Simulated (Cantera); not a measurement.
Dilute partial oxidation

A perfectly stirred reactor is fed with C₂H₄ : O₂ : N₂ = 0.0035 : 0.0064 : 1 (molar parts), equivalence ratio 1.6, at 0.650 bar; it is held at 1025 K, and followed from long to short residence time.

Detailed kinetics in Cantera: GRI-Mech 3.0 (53 species, 325 reactions). GRI-Mech 3.0 was tuned for natural gas; its chemistry of ethylene as a main component is partial and can be far from experiment.

```
τ (s)      x C₂H₄      x O₂    x CH₃      x O      x NO
-------  --------  --------  -------  -------  --------
18       0.000235  0.000507  1.00e-6  8.45e-9  1.83e-10
5.5      0.000375  0.000915  1.66e-6  1.71e-8  2.22e-10
1.7      0.000601   0.00149  2.61e-6  3.03e-8  2.37e-10
0.54     0.000913   0.00218  3.89e-6  5.09e-8  2.41e-10
0.17      0.00130   0.00296  5.61e-6  8.68e-8  2.41e-10
0.053     0.00176   0.00380  7.79e-6  1.50e-7  2.29e-10
0.017     0.00224   0.00463  1.02e-5  2.50e-7  1.91e-10
0.0052    0.00275   0.00542  1.24e-5  3.78e-7  1.21e-10
0.0016    0.00317   0.00601  1.28e-5  4.29e-7  4.01e-11
0.00051   0.00347   0.00634   <1e-12   <1e-12    <1e-12
```
x: mole fraction; the columns are a selection and need not sum to one.
